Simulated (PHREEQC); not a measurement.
PHREEQC input (ion-association model, phreeqc.dat):

```
SOLUTION 1
  temp 25
  units mmol/kgw
  pH 3.66
  pe 8.4
  Na 3.2
  K 1.52
  Ca 4.17
  Mg 0.135
  Cl 4.19
  S(6) 4.55
  Sr 0.0052
END
```

Output (species under 1e-10 mol/kgw left out):

```
Initial solution 1.

-----------------------------Solution composition------------------------------

	Elements           Molality       Moles

	Ca                4.170e-03   4.170e-03
	Cl                4.190e-03   4.190e-03
	K                 1.520e-03   1.520e-03
	Mg                1.350e-04   1.350e-04
	Na                3.200e-03   3.200e-03
	S(6)              4.550e-03   4.550e-03
	Sr                5.200e-06   5.200e-06

----------------------------Description of solution----------------------------

                                       pH  =   3.660
                                       pe  =   8.400
    Specific Conductance (µS/cm,  25°C)  = 1448
                        Density (g/cm³)  =   0.99784
                               Volume (L)  =   1.00305
                        Activity of water  =   1.000
                 Ionic strength (mol/kgw)  =   1.890e-02
                       Mass of water (kg)  =   1.000e+00
                 Total alkalinity (eq/kg)  =  -2.989e-04
                       Temperature (°C)  =  25.00
                  Electrical balance (eq)  =   3.493e-04
 Percent error, 100*(Cat-|An|)/(Cat+|An|)  =   1.49
                               Iterations  =   4
                                  Total H  = 1.110127e+02
                                  Total O  = 5.552442e+01

----------------------------Distribution of species----------------------------

                                               Log       Log       Log    mole V
   Species          Molality    Activity  Molality  Activity     Gamma  cm³/mol

   H+              2.454e-04   2.188e-04    -3.610    -3.660    -0.050      0.00
   H2O             5.551e+01   9.997e-01     1.744    -0.000     0.000     18.07
Ca            4.170e-03
   Ca+2            3.401e-03   2.022e-03    -2.468    -2.694    -0.226    -17.83
   CaSO4           7.682e-04   7.715e-04    -3.115    -3.113     0.002      7.50
   CaHSO4+         1.270e-06   1.110e-06    -5.896    -5.955    -0.059     (0)
Cl            4.190e-03
   Cl-             4.190e-03   3.650e-03    -2.378    -2.438    -0.060     18.17
K             1.520e-03
   K+              1.498e-03   1.304e-03    -2.825    -2.885    -0.060      9.10
   KSO4-           2.237e-05   1.965e-05    -4.650    -4.707    -0.056     34.20
Mg            1.350e-04
   Mg+2            1.038e-04   6.239e-05    -3.984    -4.205    -0.221    -21.51
   MgSO4           3.124e-05   3.138e-05    -4.505    -4.503     0.002      5.84
Na            3.200e-03
   Na+             3.166e-03   2.772e-03    -2.499    -2.557    -0.058     -1.33
   NaSO4-          3.394e-05   2.981e-05    -4.469    -4.526    -0.056     14.66
S(6)          4.550e-03
   SO4-2           3.640e-03   2.145e-03    -2.439    -2.668    -0.230     14.91
   CaSO4           7.682e-04   7.715e-04    -3.115    -3.113     0.002      7.50
   HSO4-           5.224e-05   4.563e-05    -4.282    -4.341    -0.059     40.38
   NaSO4-          3.394e-05   2.981e-05    -4.469    -4.526    -0.056     14.66
   MgSO4           3.124e-05   3.138e-05    -4.505    -4.503     0.002      5.84
   KSO4-           2.237e-05   1.965e-05    -4.650    -4.707    -0.056     34.20
   CaHSO4+         1.270e-06   1.110e-06    -5.896    -5.955    -0.059     (0)
   SrSO4           1.035e-06   1.039e-06    -5.985    -5.983     0.002     24.24
Sr            5.200e-06
   Sr+2            4.165e-06   2.485e-06    -5.380    -5.605    -0.224    -17.48
   SrSO4           1.035e-06   1.039e-06    -5.985    -5.983     0.002     24.24

------------------------------Saturation indices-------------------------------

  Phase               SI** log IAP   log K(298 K,   1 atm)

  Celestite        -1.62     -8.27   -6.66  SrSO4
  Gypsum           -0.78     -5.36   -4.58  CaSO4:2H2O
  H2(g)           -24.17    -27.27   -3.10  H2
  H2O(g)           -1.50     -0.00    1.50  H2O
  Halite           -6.56     -4.99    1.57  NaCl
  O2(g)           -34.95    -37.84   -2.89  O2
  Sylvite          -6.22     -5.32    0.90  KCl

**For a gas, SI = log10(fugacity). Fugacity = pressure * phi / 1 atm.
  For ideal gases, phi = 1.
```

No solid was allowed to form. Rows of some solids may be left out of the saturation table.
